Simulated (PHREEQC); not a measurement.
0.51 g of hydrous ferric oxide (600 m²/g; 0.2 weak and 0.005 strong sites per Fe, Dzombak-Morel constants, diffuse double layer) in 1 kg of water with 0.005 mol/kgw of an inert sodium salt and 0.00012 mol NaAsO2 and 0.0018 mol ZnCl2, at 25 °C; the pH is set by adding NaOH or the inert anion's acid. No oxygen is let in. CO2 from the air is kept out. No solid was allowed to form.

Base run: PHREEQC, ion-association model, wateq4f.dat. Each further column changes one thing. The table gives As sorbed (%).

```tsv
pH	base	no electrostatic term (-no_edl)	background salt from 0.005 to 0.0005 mol/kgw	oxide from 0.51 to 2.5 g/kgw	0.00015 mol/kgw H3BO3 added
4	99.0	13.0	99.1	99.8	99.0
5.33	99.4	74.2	99.5	99.9	99.4
6.67	99.2	88.7	99.2	99.9	99.2
8	92.7	39.3	92.4	99.8	92.7
9.33	61.5	30.7	61.8	99.5	61.5
10.67	11.4	10.6	11.7	91.1	11.4
12	1.2	9.1	1.2	14.7	1.2
```

In at least one series the solution becomes supersaturated in solids that the run did not let form, among them Zincite(c), Zn5(OH)8Cl2.
